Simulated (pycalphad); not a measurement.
Al-Mg solution, phase LIQUID, at 1200 K; mixing quantities and activities refer to the pure elements in the same phase at that temperature, stable or not.

Computed with pycalphad from the COST 507 light-alloy database (1999), at 1 atm. These are 1990s assessments: newer ones move some temperatures and phases.

```tsv
x(Mg)	ΔH mix (kJ/mol)	ΔG mix (kJ/mol)	excess S (J/mol/K)	a(Al)	a(Mg)	stable as one phase?
0.02	-0.16	-1.01	-0.11	0.980	0.0171	yes
0.05	-0.41	-2.06	-0.28	0.950	0.0424	yes
0.1	-0.83	-3.41	-0.55	0.901	0.0843	yes
0.2	-1.62	-5.32	-1.08	0.797	0.173	yes
0.3	-2.29	-6.53	-1.55	0.686	0.272	yes
0.4	-2.77	-7.19	-1.91	0.571	0.382	yes
0.5	-3.00	-7.35	-2.14	0.459	0.500	yes
0.6	-2.95	-7.03	-2.20	0.355	0.617	yes
0.7	-2.61	-6.25	-2.05	0.263	0.725	yes
0.8	-1.99	-4.99	-1.66	0.180	0.821	yes
0.9	-1.10	-3.16	-0.99	0.0995	0.909	yes
0.95	-0.57	-1.91	-0.54	0.0543	0.953	yes
0.98	-0.23	-0.94	-0.22	0.0232	0.980	yes
```
